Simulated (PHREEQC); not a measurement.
Predominance of Al at 25 °C: total Al 8e-08 mol/kgw, in an inert sodium salt; pH is set by adding NaOH or an inert acid, and the ionic strength runs from 0.10 to 0.23 mol/kgw over the map. No CO2 enters from the air. The second axis is log10 of total F in mol/kgw; Al is present as Al, under 0.21 atm of O2. Only these solids could form: Gibbsite.  Each point names the form that holds most of the Al.

Model: ion-association model, wateq4f.dat, run in PHREEQC.

```
log total F | pH from 1 to 9 in steps of 0.5
  -2.6 | b  b  c  c  c  c  c  c  c  c  c  c  c  c  a  a  a
 -2.93 | b  b  b  c  c  c  c  c  c  c  c  c  c  c  a  a  a
 -3.27 | d  b  b  b  c  c  c  c  c  c  c  c  c  a  a  a  a
  -3.6 | d  b  b  b  b  c  c  c  c  c  c  c  c  a  a  a  a
 -3.93 | d  d  b  b  b  b  b  b  b  b  b  b  a  a  a  a  a
 -4.27 | d  d  d  b  b  b  b  b  b  b  b  b  f  a  a  a  a
  -4.6 | e  d  d  b  b  b  b  b  b  b  b  f  f  a  a  a  a
 -4.93 | e  d  d  d  b  b  b  b  b  b  b  f  f  a  a  a  a
 -5.27 | e  e  d  d  d  d  d  d  d  d  f  f  f  a  a  a  a
  -5.6 | e  e  e  d  d  d  d  d  d  d  f  f  f  a  a  a  a
 -5.93 | e  e  e  e  d  d  d  d  d  d  f  f  f  a  a  a  a
 -6.27 | e  e  e  e  e  d  d  d  d  g  f  f  f  a  a  a  a
  -6.6 | e  e  e  e  e  e  e  e  e  g  f  f  f  a  a  a  a
```

Key: a = Al(OH)4-, b = AlF2+, c = AlF3 (aq), d = AlF+2, e = Al+3, f = Gibbsite (solid), g = Al(OH)2+.

Phases and species missing from the database can't appear, and slow reactions may keep a real system off this map. Fluoro complexes past AlF4- and FeF3 are missing from the database.
